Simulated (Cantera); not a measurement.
Cantera run:

```python
import numpy as np
import cantera as ct

gas_names = """
    C CCL CCL2 CCL3 CCL4 CH CHCL CHCL3 CH2 CH2CL2 CH3 CH3CL CH4 C2 C2CL2 C2CL4 C2CL6 C2H C2HCL
    C2H2,acetylene C2H2,vinylidene C2H3,vinyl C2H4 C2H5 C2H6 C3 C3H3,propargyl C3H4,allene C3H4,propyne
    C3H4,cyclo- C3H5,allyl C3H6,propylene C3H6,cyclo- C3H7,n-propyl C3H7,i-propyl C3H8 C4 C4H2
    C4H4,1,3-cyclo- C4H6,butadiene C4H6,2-butyne C4H6,cyclo- C4H8,1-butene C4H8,cis2-buten
    C4H8,tr2-butene C4H8,isobutene C4H8,cyclo- C4H9,n-butyl C4H9,i-butyl C4H9,s-butyl C4H9,t-butyl
    C4H10,isobutane C4H10,n-butane C5 C5H6,1,3cyclo- C5H8,cyclo- C5H10,1-pentene C5H10,cyclo-
    C5H11,pentyl C5H11,t-pentyl C5H12,n-pentane C5H12,i-pentane CH3C(CH3)2CH3 C6H2 C6H5,phenyl C6H6
    C6H10,cyclo- C6H12,1-hexene C6H12,cyclo- C6H13,n-hexyl C7H7,benzyl C7H8 C7H14,1-heptene
    C7H15,n-heptyl C7H16,n-heptane C8H8,styrene C8H10,ethylbenz C8H16,1-octene C8H17,n-octyl
    C8H18,isooctane C8H18,n-octane C9H19,n-nonyl C10H8,naphthale C10H21,n-decyl C12H9,o-bipheny
    C12H10,bipheny CL CL2 H HCL H2
""".split()
cond_names = """
    C(gr) C6H6(L) C7H8(L) C8H18(L),n-octa
""".split()


def load(file, names, dense=False):
    # The tables refer to 1 bar. Condensed volumes are neglected.
    table = {s.name: s for s in ct.Species.list_from_file(file)}
    out = []
    for n in names:
        d = dict(table[n].input_data)
        d["thermo"] = dict(d["thermo"], **{"reference-pressure": 1e5})
        if dense:
            d["equation-of-state"] = {"model": "constant-volume", "density": "1e6 g/cm^3"}
        out.append(ct.Species.from_dict(d))
    return out


gas = ct.Solution(thermo="ideal-gas", species=load("nasa_gas.yaml", gas_names))
cond = {s.name: ct.Solution(thermo="fixed-stoichiometry", species=[s], name=s.name)
        for s in load("nasa_condensed.yaml", cond_names, dense=True)}
atoms = {
    'CH3Cl': {'C': 1, 'H': 3, 'CL': 1},
    'CH4': {'C': 1, 'H': 4},
}
top_T = {'C(gr)': 4500}  # K; cautious upper limits of use, not melting points


def equilibrate(T, P, feed):
    n = {}
    for name, mol in feed.items():
        for a, k in atoms[name].items():
            n[a] = n.get(a, 0.0) + k * mol
    gas.TPX = T, P, n
    mass = sum(n.values()) * gas.mean_molecular_weight
    gas.equilibrate("TP")
    valid = [c for c in cond.values() if c.min_temp <= T <= top_T.get(c.name, c.max_temp)]
    mix = ct.Mixture([(gas, mass / gas.mean_molecular_weight)] + [(c, 0.0) for c in valid])
    mix.T, mix.P = T, P
    mix.equilibrate("TP", solver="vcs", rtol=1e-11, max_steps=5000)
    return mix


results = []
feed = {'CH3Cl': 1, 'CH4': 0.053}  # mol
P = 16000  # Pa
for T in [2098, 2148, 2198, 2248, 2298, 2348, 2398, 2448, 2498, 2548, 2598, 2648, 2698]:
    mix = equilibrate(T, P, feed)
    results.append((T, P, feed, dict(zip(mix.species_names, mix.species_moles))))

top = {s: max(r[3][s] / sum(r[3][g] for g in gas_names) for r in results) for s in gas_names}
cols = sorted((s for s in top if top[s] > 0.0001), key=lambda s: -top[s])[:5]
seen = [c for c in cond_names if any(r[3].get(c, 0) > 1e-12 for r in results)]
print("log10 of partial pressures in bar; condensed amounts in mol")
print(f"{'T/K':>10s}" + "".join(f"{s[:9]:>10s}" for s in cols + seen))
for T, P, feed, n in results:
    ng = sum(n[g] for g in gas_names)
    print(f"{T:10.4g}" + "".join(f"{np.log10(max(n[s] / ng * P / 1e5, 1e-99)):10.3f}" for s in cols)
          + "".join(f"{n.get(c, 0):10.4g}" for c in seen))
```

Output:

```
log10 of partial pressures in bar; condensed amounts in mol
       T/K        H2       HCL         H        CL C2H2,acet     C(gr)
      2098    -1.079    -1.125    -3.051    -3.230    -3.925      1.05
      2148    -1.080    -1.127    -2.920    -3.102    -3.798     1.049
      2198    -1.082    -1.129    -2.795    -2.980    -3.678     1.047
      2248    -1.084    -1.132    -2.676    -2.864    -3.564     1.046
      2298    -1.086    -1.136    -2.562    -2.754    -3.455     1.043
      2348    -1.089    -1.141    -2.453    -2.649    -3.352     1.041
      2398    -1.093    -1.146    -2.349    -2.549    -3.254     1.038
      2448    -1.098    -1.153    -2.250    -2.454    -3.161     1.034
      2498    -1.103    -1.161    -2.155    -2.364    -3.073     1.029
      2548    -1.110    -1.171    -2.065    -2.279    -2.989     1.024
      2598    -1.118    -1.183    -1.978    -2.198    -2.911     1.017
      2648    -1.127    -1.197    -1.896    -2.122    -2.837      1.01
      2698    -1.138    -1.213    -1.818    -2.050    -2.769     1.001
```

Equilibrium computed with Cantera from the NASA thermochemical tables; the gas is ideal and each condensed phase is pure.
